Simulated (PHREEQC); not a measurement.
0.32 g of hydrous ferric oxide (600 m²/g; 0.2 weak and 0.005 strong sites per Fe, Dzombak-Morel constants, diffuse double layer) in 1 kg of water with 0.01 mol/kgw of an inert sodium salt and 0.00073 mol NaH2PO4, 3.2e-05 mol PbCl2 and 2.8e-05 mol Na2SO4, at 25 °C; the pH is set by adding NaOH or the inert anion's acid. Oxygen is held at 0.21 atm. No CO2 enters from the air. Precipitation was switched off in this run.

Base run: PHREEQC, ion-association model, wateq4f.dat. Each further column changes one thing. The table gives P sorbed (%).

| pH | base | no electrostatic term (-no_edl) | background salt from 0.01 to 0.001 mol/kgw | oxide from 0.32 to 1.6 g/kgw | 0.0012 mol/kgw Na2HAsO4 added |
|---|---|---|---|---|---|
| 4 | 90.7 | 78.6 | 91.5 | 100.0 | (withheld) |
| 5 | 84.4 | 79.4 | 84.9 | 100.0 | 15.1 |
| 5.5 | 79.6 | 80.7 | 79.8 | 100.0 | 14.7 |
| 6.5 | 67.5 | 86.7 | 67.4 | 100.0 | 13.0 |
| 7 | 60.4 | 89.0 | (withheld) | 100.0 | 11.6 |
| 8 | 43.8 | (withheld) | 43.6 | 98.7 | (withheld) |
| 9 | 20.4 | 85.4 | 20.2 | 70.0 | 3.7 |
| 9.5 | 10.4 | (withheld) | 10.0 | 39.4 | 1.5 |
| 10.5 | 0.8 | (withheld) | 0.6 | 3.3 | 0.2 |
| 11 | 0.1 | 34.5 | 0.1 | 0.6 | 0.1 |
| 12 | 0.0 | 3.8 | 0.0 | 0.0 | 0.0 |

Problem. Fill in the missing entries.

Solution. 
- 4, 0.0012 mol/kgw Na2HAsO4 added: 15.5
- 7, background salt from 0.01 to 0.001 mol/kgw: 60.2
- 8, no electrostatic term (-no_edl): 89.2
- 8, 0.0012 mol/kgw Na2HAsO4 added: 8.3
- 9.5, no electrostatic term (-no_edl): 79.9
- 10.5, no electrostatic term (-no_edl): 54.4

In at least one series the solution becomes supersaturated in solids that the run did not let form, among them Clpyromorphite, Hxypyromorphite. H3PO4, which wateq4f.dat lacks, is added to it with the constant of phreeqc.dat. The database has no phosphate complexes of Pb. The database has no arsenate complexes of Pb.
